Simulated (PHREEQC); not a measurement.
PHREEQC input (ion-association model, phreeqc.dat):

```
SOLUTION 1
  temp 60
  units mmol/kgw
  pH 7 charge
  P 2.97
  K 3.14
END
```

Output (species under 1e-10 mol/kgw left out):

```
Initial solution 1.

-----------------------------Solution composition------------------------------

	Elements           Molality       Moles

	K                 3.140e-03   3.140e-03
	P                 2.970e-03   2.970e-03

----------------------------Description of solution----------------------------

                                       pH  =   5.832      Charge balance
                                       pe  =   4.000
    Specific Conductance (µS/cm,  60°C)  = 615
                        Density (g/cm³)  =   0.98348
                               Volume (L)  =   1.01722
                        Activity of water  =   1.000
                 Ionic strength (mol/kgw)  =   3.312e-03
                       Mass of water (kg)  =   1.000e+00
                 Total alkalinity (eq/kg)  =   1.700e-04
                       Temperature (°C)  =  60.00
                  Electrical balance (eq)  =   1.248e-16
 Percent error, 100*(Cat-|An|)/(Cat+|An|)  =   0.00
                               Iterations  =   9
                                  Total H  = 1.110182e+02
                                  Total O  = 5.551810e+01

----------------------------Distribution of species----------------------------

                                               Log       Log       Log    mole V
   Species          Molality    Activity  Molality  Activity     Gamma  cm³/mol

   H+              1.565e-06   1.472e-06    -5.805    -5.832    -0.027      0.00
   OH-             7.020e-08   6.560e-08    -7.154    -7.183    -0.029     -3.92
   H2O             5.551e+01   9.999e-01     1.744    -0.000     0.000     18.32
K             3.140e-03
   K+              3.139e-03   2.934e-03    -2.503    -2.533    -0.029      9.75
   KHPO4-          8.046e-07   7.535e-07    -6.094    -6.123    -0.028     36.22
P             2.970e-03
   H2PO4-          2.797e-03   2.619e-03    -2.553    -2.582    -0.028     32.21
   HPO4-2          1.715e-04   1.317e-04    -3.766    -3.880    -0.115      4.81
   H3PO4           8.238e-07   8.245e-07    -6.084    -6.084     0.000     48.67
   KHPO4-          8.046e-07   7.535e-07    -6.094    -6.123    -0.028     36.22
   PO4-3           1.381e-10   7.546e-11    -9.860   -10.122    -0.263    -27.16

------------------------------Saturation indices-------------------------------

  Phase               SI** log IAP   log K(333 K,   1 atm)

  H2(g)           -19.81    -22.95   -3.14  H2
  H2O(g)           -0.71     -0.00    0.71  H2O
  O2(g)           -33.31    -36.37   -3.06  O2

**For a gas, SI = log10(fugacity). Fugacity = pressure * phi / 1 atm.
  For ideal gases, phi = 1.
```

This is a speciation only: nothing precipitates in the calculation. Away from 25 °C the constants follow the database's enthalpies or fits; those with neither stay at their 25 °C values. Rows of some solids may be left out of the saturation table. The pe isn't typed and stays at its default of 4, so the indices of metals, sulfur and redox gases mean little. Solids whose constants lack an enthalpy keep their 25 °C log K in the table.
